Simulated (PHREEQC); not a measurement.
Part of a PHREEQC output (ion-association model, wateq4f.dat) (species under 1e-09 mol/kgw left out):

```
Initial solution 1.

-----------------------------Solution composition------------------------------

	Elements           Molality       Moles

	C(4)              1.304e-02   1.304e-02
	K                 7.800e-05   7.800e-05
	Li                1.800e-02   1.800e-02

----------------------------Description of solution----------------------------

                                       pH  =   9.804      Charge balance
                                       pe  =   4.000
                        Activity of water  =   0.999
                 Ionic strength (mol/kgw)  =   2.291e-02
                       Mass of water (kg)  =   1.000e+00
                 Total alkalinity (eq/kg)  =   1.808e-02
                       Total CO2 (mol/kg)  =   1.304e-02
                       Temperature (°C)  =  40.00
                  Electrical balance (eq)  =  -7.019e-11
 Percent error, 100*(Cat-|An|)/(Cat+|An|)  =  -0.00
                               Iterations  =   8
                                  Total H  = 1.110209e+02
                                  Total O  = 5.554554e+01

----------------------------Distribution of species----------------------------

                                               Log       Log       Log    mole V
   Species          Molality    Activity  Molality  Activity     Gamma  cm³/mol

   OH-             2.129e-04   1.822e-04    -3.672    -3.739    -0.067     (0)
   H2O             5.551e+01   9.995e-01     1.744    -0.000     0.000     18.16
C(4)          1.304e-02
   HCO3-           8.208e-03   7.109e-03    -2.086    -2.148    -0.062     (0)
   CO3-2           4.828e-03   2.717e-03    -2.316    -2.566    -0.250     (0)
   CO2             2.204e-06   2.216e-06    -5.657    -5.654     0.002     (0)
K             7.800e-05
   K+              7.800e-05   6.683e-05    -4.108    -4.175    -0.067     (0)
Li            1.800e-02
   Li+             1.800e-02   1.564e-02    -1.745    -1.806    -0.061     (0)

------------------------------Saturation indices-------------------------------

  Phase               SI** log IAP   log K(313 K,   1 atm)

  CO2(g)           -4.03     -5.65   -1.62  CO2
  H2(g)           -27.61    -30.82   -3.21  H2
  H2O(g)           -1.14     -0.00    1.14  H2O
  O2(g)           -23.15    -26.13   -2.98  O2

**For a gas, SI = log10(fugacity). Fugacity = pressure * phi / 1 atm.
  For ideal gases, phi = 1.
```

What share of the C does its main species hold, and what mean charge does dissolved C carry?

HCO3- holds 63 % of the C; over all its species the charge per C is -1.37.

No solid was allowed to form. Species that the database lacks are ignored. Constants without temperature data keep their 25 °C values here. Rows of some solids may be left out of the saturation table. The pe isn't typed and stays at its default of 4, so the indices of metals, sulfur and redox gases mean little. Solids whose constants lack an enthalpy keep their 25 °C log K in the table.
